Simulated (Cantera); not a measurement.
Input: 1 mol CHF₃, 0.1 mol HCl, held at 1725 °C and 1.33 mbar.

Cantera equilibrium calculation (NASA polynomials, part measured and part estimated; ideal gas, pure solids and liquids). Candidate condensed phases: C, C₆H₆, C₇H₈, C₈H₁₈; 118 gas species. Gases not in the tables: C₂F₆ and larger saturated fluorocarbons. Equilibrium is a limit: real reactors are often held back by kinetics, nucleation or transport.

Base state: HF 0.567, CF₄ 0.157, CF₂ 0.119, F 0.100, Cl 0.0514, CF₃ 0.00375, CF 0.000461, HCl 0.000159 (mole fractions); condensed: C(graphite).

Task: What changes in the equilibrium state with this change: temperature from 1725 °C to 2102 °C?

Result: 
| species | before | after |
|---|---|---|
| F | 0.100 | 0.480 |
| HF | 0.567 | 0.386 |
| CF₂ | 0.119 | 0.0874 |
| CF₄ | 0.157 | 0.000452 |
| CF | 0.000461 | 0.0104 |
| Cl | 0.0514 | 0.0351 |
| C₃ | 1.99e-8 | 4.80e-5 |
| C | 2.19e-8 | 2.04e-5 |
| CClF₃ | 1.57e-5 | 3.77e-8 |
| H | 4.47e-6 | 0.000178 |
| CF₃ | 0.00375 | 0.000395 |
| C(graphite), mol | 0.455 | 0.719 |
